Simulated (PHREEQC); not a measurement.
**Buffer: an equilibrium model**

A solution holds 0.019 mol/kgw H3PO4, 0.00016 mol/kgw Na2B4O7 and 0.00021 mol/kgw KCl, at 28 °C. It is in equilibrium with CO2 at log p = -2 (atm). Otherwise closed; pH follows from the charge balance.

Model: ion-association model, phreeqc.dat, run in PHREEQC.

Each row changes one thing in this solution. No solid was allowed to form.

```csv
case,pH,ionic strength (mol/kgw),H3PO4 (mol/kgw),H2PO4- (mol/kgw),HPO4-2 (mol/kgw),HCO3- (mol/kgw),SI of Sylvite (KCl)
as made,2.10,0.00925,0.00996,0.00904,9.60e-8,2.00e-8,-8.36
temperature from 28 to 70 °C,2.17,0.00798,0.0112,0.00777,1.19e-7,1.14e-8,-8.54
H3PO4 replaced by KH2PO4 at the same molality,5.24,0.0198,1.44e-5,0.0187,0.000306,2.85e-5,-6.43
temperature from 28 to 90 °C,2.20,0.00752,0.0117,0.00731,1.31e-7,8.29e-9,-8.61
Na2B4O7 left out,2.09,0.00913,0.0101,0.00892,9.24e-8,___,-8.36
diluted 2-fold with water,2.30,0.00567,0.00394,0.00556,___,3.11e-8,-8.94
```

Question: What belongs in the gaps?

Answer: 
- Na2B4O7 left out, HCO3- (mol/kgw): 1.95e-8
- diluted 2-fold with water, HPO4-2 (mol/kgw): 8.87e-8

Species that the database lacks are ignored. At this temperature some constants are extrapolated from 25 °C, and those without enthalpy data are left unchanged.
